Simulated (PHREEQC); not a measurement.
Solution (75 °C): 0.053 mol HNO3, 0.0056 mol AlCl3 and 3.1e-05 mol AgNO3 per kg of water. Closed to the air; pH follows from the charge balance.

Equilibrium calculation in PHREEQC: ion-association model, wateq4f.dat.

Question: Give the saturation index SI = log(IAP/K) of Cerargyrite (AgCl), Gibbsite (Al(OH)3), Boehmite (AlOOH), before anything precipitates. Which could form?

Answer: Cerargyrite +0.23; Gibbsite -4.66; Boehmite -4.57. Supersaturated: Cerargyrite. (pH 1.36.)

At this temperature some constants are extrapolated from 25 °C, and those without enthalpy data are left unchanged.
